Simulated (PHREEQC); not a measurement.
PHREEQC input (ion-association model, wateq4f.dat):

```
SOLUTION 1
  temp 25
  units mmol/kgw
  pH 7 charge
  Cl 16.8
  Pb 8.4
  Br 0.077
  K 0.077
  S(6) 1.06
  Na 2.12
END
```

Output (species under 1e-10 mol/kgw left out):

```
Initial solution 1.

-----------------------------Solution composition------------------------------

	Elements           Molality       Moles

	Br                7.700e-05   7.700e-05
	Cl                1.680e-02   1.680e-02
	K                 7.700e-05   7.700e-05
	Na                2.120e-03   2.120e-03
	Pb                8.400e-03   8.400e-03
	S(6)              1.060e-03   1.060e-03

----------------------------Description of solution----------------------------

                                       pH  =   5.052      Charge balance
                                       pe  =   4.000
                        Activity of water  =   1.000
                 Ionic strength (mol/kgw)  =   2.229e-02
                       Mass of water (kg)  =   1.000e+00
                 Total alkalinity (eq/kg)  =  -2.228e-15
                       Temperature (°C)  =  25.00
                  Electrical balance (eq)  =  -4.009e-15
 Percent error, 100*(Cat-|An|)/(Cat+|An|)  =  -0.00
                               Iterations  =   7
                                  Total H  = 1.110125e+02
                                  Total O  = 5.551047e+01

----------------------------Distribution of species----------------------------

                                               Log       Log       Log    mole V
   Species          Molality    Activity  Molality  Activity     Gamma  cm³/mol

   H+              1.002e-05   8.874e-06    -4.999    -5.052    -0.053      0.00
   OH-             1.310e-09   1.128e-09    -8.883    -8.948    -0.065     (0)
   H2O             5.551e+01   9.996e-01     1.744    -0.000     0.000     18.07
Br            7.700e-05
   Br-             6.450e-05   5.581e-05    -4.190    -4.253    -0.063     (0)
   PbBr+           1.250e-05   1.081e-05    -4.903    -4.966    -0.063     (0)
   PbBr2           2.809e-10   2.823e-10    -9.552    -9.549     0.002     (0)
Cl            1.680e-02
   Cl-             1.480e-02   1.275e-02    -1.830    -1.894    -0.065     (0)
   PbCl+           1.931e-03   1.671e-03    -2.714    -2.777    -0.063     (0)
   PbCl2           3.360e-05   3.377e-05    -4.474    -4.471     0.002     (0)
   PbCl3-          3.954e-07   3.421e-07    -6.403    -6.466    -0.063     (0)
   PbCl4-2         3.725e-09   2.088e-09    -8.429    -8.680    -0.251     (0)
K             7.700e-05
   K+              7.684e-05   6.621e-05    -4.114    -4.179    -0.065     (0)
   KSO4-           1.564e-07   1.361e-07    -6.806    -6.866    -0.060     (0)
Na            2.120e-03
   Na+             2.117e-03   1.835e-03    -2.674    -2.736    -0.062     (0)
   NaSO4-          3.091e-06   2.691e-06    -5.510    -5.570    -0.060     (0)
Pb            8.400e-03
   Pb+2            5.870e-03   3.291e-03    -2.231    -2.483    -0.251     (0)
   PbCl+           1.931e-03   1.671e-03    -2.714    -2.777    -0.063     (0)
   PbSO4           5.386e-04   5.414e-04    -3.269    -3.267     0.002     (0)
   PbCl2           3.360e-05   3.377e-05    -4.474    -4.471     0.002     (0)
   PbBr+           1.250e-05   1.081e-05    -4.903    -4.966    -0.063     (0)
   PbOH+           8.353e-06   7.227e-06    -5.078    -5.141    -0.063     (0)
   Pb2OH+3         1.958e-06   5.324e-07    -5.708    -6.274    -0.566     (0)
   Pb(SO4)2-2      1.483e-06   8.312e-07    -5.829    -6.080    -0.251     (0)
   PbCl3-          3.954e-07   3.421e-07    -6.403    -6.466    -0.063     (0)
   PbCl4-2         3.725e-09   2.088e-09    -8.429    -8.680    -0.251     (0)
   Pb(OH)2         3.151e-10   3.167e-10    -9.502    -9.499     0.002     (0)
   PbBr2           2.809e-10   2.823e-10    -9.552    -9.549     0.002     (0)
S(6)          1.060e-03
   PbSO4           5.386e-04   5.414e-04    -3.269    -3.267     0.002     (0)
   SO4-2           5.149e-04   2.926e-04    -3.288    -3.534    -0.246     (0)
   NaSO4-          3.091e-06   2.691e-06    -5.510    -5.570    -0.060     (0)
   Pb(SO4)2-2      1.483e-06   8.312e-07    -5.829    -6.080    -0.251     (0)
   HSO4-           2.914e-07   2.524e-07    -6.536    -6.598    -0.062     (0)
   KSO4-           1.564e-07   1.361e-07    -6.806    -6.866    -0.060     (0)

------------------------------Saturation indices-------------------------------

  Phase               SI** log IAP   log K(298 K,   1 atm)

  Anglesite         1.77     -6.02   -7.79  PbSO4
  Cotunnite        -1.50     -6.27   -4.77  PbCl2
  H2(g)           -18.10    -21.25   -3.15  H2
  H2O(g)           -1.51     -0.00    1.51  H2O
  Halite           -6.21     -4.63    1.58  NaCl
  Larnakite         1.88      1.60   -0.28  PbO:PbSO4
  Litharge         -5.10      7.62   12.72  PbO
  Massicot         -5.29      7.62   12.91  PbO
  Minium          -32.72     40.97   73.69  Pb3O4
  Mirabilite       -7.89     -9.01   -1.11  Na2SO4:10H2O
  O2(g)           -46.98    -49.87   -2.89  O2
  Pb(OH)2          -0.53      7.62    8.15  Pb(OH)2
  Pb2O(OH)2       -10.96     15.24   26.20  PbO:Pb(OH)2
  Pb2O3           -27.69     33.35   61.04  Pb2O3
  Pb3O2SO4         -1.17      9.23   10.40  PbSO4:2PbO
  Pb4(OH)6SO4      -4.25     16.85   21.10  Pb4(OH)6SO4
  Pb4O3SO4         -5.25     16.85   22.10  PbSO4:3PbO
  PbMetal         -14.75    -10.48    4.27  Pb
  PbO:0.3H2O       -5.36      7.62   12.98  PbO:0.33H2O
  Plattnerite     -23.58     25.72   49.30  PbO2
  Thenardite       -8.83     -9.01   -0.18  Na2SO4

**For a gas, SI = log10(fugacity). Fugacity = pressure * phi / 1 atm.
  For ideal gases, phi = 1.
```

No solid was allowed to form. The solution is supersaturated, for example in Anglesite, Larnakite, so a real one may precipitate; this is no full list. Species that the database lacks are ignored. Rows of some solids may be left out of the saturation table. The pe isn't typed and stays at its default of 4, so the indices of metals, sulfur and redox gases mean little.
